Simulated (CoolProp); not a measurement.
The fluid at 270.51 K and 0.196 MPa is throttled through a valve to 0.0639 MPa with no heat exchange. The same conditions are run with several fluids, on thermodynamics alone (safety and materials aside).

Computed with CoolProp (reference Helmholtz-energy equation of state of each fluid (C3F8 (R218): Lemmon 2006; CHF3 (R23): Penoncello 2003; dry air: Lemmon 2000; hydrogen chloride: Thol 2018; normal hydrogen: Leachman 2009)). Blends and air are pseudo-pure fits.

```json
[
 {"fluid": "C3F8 (R218)", "temperature change (K)": "-2.5", "final density (kg/m³)": "5.50"},
 {"fluid": "CHF3 (R23)", "temperature change (K)": "-2.3", "final density (kg/m³)": "2.02"},
 {"fluid": "dry air", "temperature change (K)": "-0.4", "final density (kg/m³)": "0.824"},
 {"fluid": "hydrogen chloride", "temperature change (K)": "-2.7", "final density (kg/m³)": "1.05"},
 {"fluid": "normal hydrogen", "temperature change (K)": "+0.0", "final density (kg/m³)": "0.0572"}
]
```
